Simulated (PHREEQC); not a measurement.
PHREEQC input (ion-association model, wateq4f.dat):

```
SOLUTION 1
  temp 35
  units mol/kgw
  pH 7 charge
  S(-2) 0.00064
  Cl 0.05089
  Zn 0.025
END
```

Output (species under 1e-08 mol/kgw left out):

```
Initial solution 1.

-----------------------------Solution composition------------------------------

	Elements           Molality       Moles

	Cl                5.089e-02   5.089e-02
	S(-2)             6.400e-04   6.400e-04
	Zn                2.500e-02   2.500e-02

----------------------------Description of solution----------------------------

                                       pH  =   2.907      Charge balance
                                       pe  =   4.000
                        Activity of water  =   0.999
                 Ionic strength (mol/kgw)  =   7.146e-02
                       Mass of water (kg)  =   1.000e+00
                 Total alkalinity (eq/kg)  =  -8.900e-04
                       Temperature (°C)  =  35.00
                  Electrical balance (eq)  =   4.150e-17
 Percent error, 100*(Cat-|An|)/(Cat+|An|)  =   0.00
                               Iterations  =  14
                                  Total H  = 1.110146e+02
                                  Total O  = 5.550622e+01

----------------------------Distribution of species----------------------------

                                               Log       Log       Log    mole V
   Species          Molality    Activity  Molality  Activity     Gamma  cm³/mol

   H+              1.482e-03   1.240e-03    -2.829    -2.907    -0.077      0.00
   H2O             5.551e+01   9.987e-01     1.744    -0.001     0.000     18.12
Cl            5.089e-02
   Cl-             4.878e-02   3.831e-02    -1.312    -1.417    -0.105     (0)
   ZnCl+           1.966e-03   1.553e-03    -2.706    -2.809    -0.103     (0)
   ZnCl2           6.370e-05   6.476e-05    -4.196    -4.189     0.007     (0)
   ZnCl3-          3.736e-06   2.950e-06    -5.428    -5.530    -0.103     (0)
   ZnCl4-2         1.485e-07   6.115e-08    -6.828    -7.214    -0.385     (0)
S(-2)         6.400e-04
   Zn(HS)2         2.959e-04   3.008e-04    -3.529    -3.522     0.007     (0)
   H2S             4.815e-05   4.895e-05    -4.317    -4.310     0.007     (0)
Zn            2.500e-02
   Zn+2            2.267e-02   9.828e-03    -1.645    -2.008    -0.363     (0)
   ZnCl+           1.966e-03   1.553e-03    -2.706    -2.809    -0.103     (0)
   Zn(HS)2         2.959e-04   3.008e-04    -3.529    -3.522     0.007     (0)
   ZnCl2           6.370e-05   6.476e-05    -4.196    -4.189     0.007     (0)
   ZnCl3-          3.736e-06   2.950e-06    -5.428    -5.530    -0.103     (0)
   ZnCl4-2         1.485e-07   6.115e-08    -6.828    -7.214    -0.385     (0)
   ZnOH+           2.268e-08   1.808e-08    -7.644    -7.743    -0.098     (0)

------------------------------Saturation indices-------------------------------

  Phase               SI** log IAP   log K(308 K,   1 atm)

  H2(g)           -13.81    -17.00   -3.19  H2
  H2O(g)           -1.26     -0.00    1.26  H2O
  H2S(g)           -3.20     -4.31   -1.11  H2S
  O2(g)           -52.29    -55.25   -2.96  O2
  Sphalerite        4.09     -7.33  -11.42  ZnS
  Sulfur            4.89     -9.95  -14.84  S
  Wurtzite          2.23     -7.33   -9.56  ZnS
  Zincite(c)       -6.82      3.81   10.62  ZnO
  Zn(OH)2-a        -8.65      3.80   12.45  Zn(OH)2
  Zn(OH)2-b        -7.95      3.80   11.75  Zn(OH)2
  Zn(OH)2-c        -8.40      3.80   12.20  Zn(OH)2
  Zn(OH)2-e        -7.70      3.80   11.50  Zn(OH)2
  Zn(OH)2-g        -7.91      3.80   11.71  Zn(OH)2
  Zn2(OH)3Cl      -11.91      3.29   15.20  Zn2(OH)3Cl
  Zn5(OH)8Cl2     -28.12     10.38   38.50  Zn5(OH)8Cl2
  ZnCl2           -11.46     -4.84    6.61  ZnCl2
  ZnMetal         -34.89    -10.01   24.88  Zn
  ZnO(a)           -7.50      3.81   11.31  ZnO
  ZnS(a)            1.64     -7.33   -8.96  ZnS

**For a gas, SI = log10(fugacity). Fugacity = pressure * phi / 1 atm.
  For ideal gases, phi = 1.
```

Precipitation was switched off in this run. The solution is supersaturated, for example in ZnS(a), Sphalerite (slow to form), so a real one may precipitate; this is no full list. The polysulfide entries of wateq4f.dat were taken out for this run. Rows of some solids may be left out of the saturation table. The pe isn't typed and stays at its default of 4, so the indices of metals, sulfur and redox gases mean little. Solids whose constants lack an enthalpy keep their 25 °C log K in the table.
